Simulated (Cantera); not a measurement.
What does this Cantera script print?

```python
import numpy as np
import cantera as ct

gas_names = """
    F FO FO2 F2 F2O N NF NF2 NF3 NO NO2 NO3 N2 N2O O O2 O3 Sr SrF SrF2 SrO
""".split()
cond_names = """
    Sr(a) Sr(b) Sr(L) SrF2(s) SrF2(L) SrO(s) SrO(L)
""".split()


def load(file, names, dense=False):
    # The tables refer to 1 bar. Condensed volumes are neglected.
    table = {s.name: s for s in ct.Species.list_from_file(file)}
    out = []
    for n in names:
        d = dict(table[n].input_data)
        d["thermo"] = dict(d["thermo"], **{"reference-pressure": 1e5})
        if dense:
            d["equation-of-state"] = {"model": "constant-volume", "density": "1e6 g/cm^3"}
        out.append(ct.Species.from_dict(d))
    return out


gas = ct.Solution(thermo="ideal-gas", species=load("nasa_gas.yaml", gas_names))
cond = {s.name: ct.Solution(thermo="fixed-stoichiometry", species=[s], name=s.name)
        for s in load("nasa_condensed.yaml", cond_names, dense=True)}
atoms = {
    'SrF2': {'Sr': 1, 'F': 2},
    'N2': {'N': 2},
    'O2': {'O': 2},
}
top_T = {}  # K; cautious upper limits of use, not melting points


def equilibrate(T, P, feed):
    n = {}
    for name, mol in feed.items():
        for a, k in atoms[name].items():
            n[a] = n.get(a, 0.0) + k * mol
    gas.TPX = T, P, n
    mass = sum(n.values()) * gas.mean_molecular_weight
    gas.equilibrate("TP")
    valid = [c for c in cond.values() if c.min_temp <= T <= top_T.get(c.name, c.max_temp)]
    mix = ct.Mixture([(gas, mass / gas.mean_molecular_weight)] + [(c, 0.0) for c in valid])
    mix.T, mix.P = T, P
    mix.equilibrate("TP", solver="vcs", rtol=1e-11, max_steps=5000)
    return mix


results = []
feed = {'SrF2': 1, 'N2': 0.25, 'O2': 0.9}  # mol
P = 1000  # Pa
for T in [1050, 1150, 1250, 1350, 1450, 1550, 1650, 1750, 1850, 1950, 2050, 2150]:
    mix = equilibrate(T, P, feed)
    results.append((T, P, feed, dict(zip(mix.species_names, mix.species_moles))))
    x = sorted(zip(gas.X, gas.species_names), reverse=True)
    print(f"T = {T:g} K  P = {P:g} Pa  gas = {mix.phase_moles(0):.4g} mol")
    print("   x: " + "  ".join(f"{s} {v:.3e}" for v, s in x if v > 1e-06))
    print("   condensed (mol): " + ("  ".join(f"{mix.phase(i).name} {mix.phase_moles(i):.4g}"
          for i in range(1, mix.n_phases) if mix.phase_moles(i) > 1e-12) or "none"))
```

Output:

```
T = 1050 K  P = 1000 Pa  gas = 1.15 mol
   x: O2 7.826e-01  N2 2.174e-01  NO 5.354e-05
   condensed (mol): SrF2(s) 1
T = 1150 K  P = 1000 Pa  gas = 1.15 mol
   x: O2 7.825e-01  N2 2.173e-01  NO 1.331e-04
   condensed (mol): SrF2(s) 1  SrO(s) 1.029e-10
T = 1250 K  P = 1000 Pa  gas = 1.15 mol
   x: O2 7.825e-01  N2 2.172e-01  NO 2.860e-04
   condensed (mol): SrF2(s) 1
T = 1350 K  P = 1000 Pa  gas = 1.15 mol
   x: O2 7.823e-01  N2 2.171e-01  NO 5.487e-04  SrF2 4.575e-06  O 3.732e-06
   condensed (mol): SrF2(s) 1  SrO(s) 9.107e-10
T = 1450 K  P = 1000 Pa  gas = 1.15 mol
   x: O2 7.821e-01  N2 2.169e-01  NO 9.620e-04  SrF2 5.951e-05  O 1.776e-05  NO2 1.168e-06
   condensed (mol): SrF2(s) 0.9999  SrO(s) 9.854e-09
T = 1550 K  P = 1000 Pa  gas = 1.151 mol
   x: O2 7.813e-01  N2 2.165e-01  NO 1.567e-03  SrF2 5.331e-04  O 6.918e-05  NO2 1.403e-06
   condensed (mol): SrF2(s) 0.9994  SrO(s) 6.02e-08
T = 1650 K  P = 1000 Pa  gas = 1.154 mol
   x: O2 7.784e-01  N2 2.154e-01  SrF2 3.521e-03  NO 2.400e-03  O 2.285e-04  NO2 1.642e-06
   condensed (mol): SrF2(s) 0.9959  SrO(s) 1.246e-07
T = 1750 K  P = 1000 Pa  gas = 1.172 mol
   x: O2 7.661e-01  N2 2.116e-01  SrF2 1.816e-02  NO 3.455e-03  O 6.547e-04  F 5.781e-06  SrF 5.640e-06  NO2 1.853e-06
   condensed (mol): SrF2(s) 0.9787
T = 1850 K  P = 1000 Pa  gas = 1.236 mol
   x: O2 7.249e-01  N2 1.999e-01  SrF2 6.893e-02  NO 4.588e-03  O 1.642e-03  F 3.136e-05  SrF 3.081e-05  NO2 1.942e-06
   condensed (mol): SrF2(L) 0.9147
T = 1950 K  P = 1000 Pa  gas = 1.488 mol
   x: O2 6.005e-01  SrF2 2.251e-01  N2 1.654e-01  NO 5.154e-03  O 3.498e-03  F 1.421e-04  SrF 1.404e-04  NO2 1.647e-06
   condensed (mol): SrF2(L) 0.6649
T = 2050 K  P = 1000 Pa  gas = 2.158 mol
   x: SrF2 4.630e-01  O2 4.117e-01  N2 1.135e-01  O 6.243e-03  NO 4.655e-03  F 4.680e-04  SrF 4.636e-04  SrO 2.133e-06  NO2 1.042e-06
   condensed (mol): none
T = 2150 K  P = 1000 Pa  gas = 2.166 mol
   x: SrF2 4.608e-01  O2 4.064e-01  N2 1.125e-01  O 1.246e-02  NO 5.908e-03  F 9.951e-04  SrF 9.827e-04  SrO 5.816e-06  NO2 1.129e-06
   condensed (mol): none
```

Method: chemical equilibrium by Gibbs-energy minimisation in Cantera with the NASA 1993 tables (ideal gas, pure condensed phases).
